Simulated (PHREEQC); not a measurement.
Predominance of Cd at 25 °C: total Cd 0.0002 mol/kgw, in an inert sodium salt; pH is set by adding NaOH or an inert acid, and the ionic strength runs from 0.10 to 0.49 mol/kgw over the map. No CO2 enters from the air. The second axis is log10 of total C(4) in mol/kgw; Cd is present as Cd, under 0.21 atm of O2. Only these solids could form: Cd(OH)2, Otavite.  Each point names the form that holds most of the Cd.

Model: ion-association model, wateq4f.dat, run in PHREEQC.

```
log total C(4) | pH from 2 to 12 in steps of 0.83
    -1 | aaaabbbbbbbbc
 -1.42 | aaaabbbbbbbbc
 -1.83 | aaaaabbbbbbbc
 -2.25 | aaaaabbbbbbbc
 -2.67 | aaaaabbbbbbbc
 -3.08 | aaaaaabbbbbcc
  -3.5 | aaaaaabbbbbcc
 -3.92 | aaaaaaabbbccc
 -4.33 | aaaaaaaaacccc
 -4.75 | aaaaaaaaacccc
 -5.17 | aaaaaaaaacccc
 -5.58 | aaaaaaaaacccc
    -6 | aaaaaaaaacccc
```

Key: a = Cd+2, b = Otavite (solid), c = Cd(OH)2 (solid).

Phases and species missing from the database can't appear, and slow reactions may keep a real system off this map.
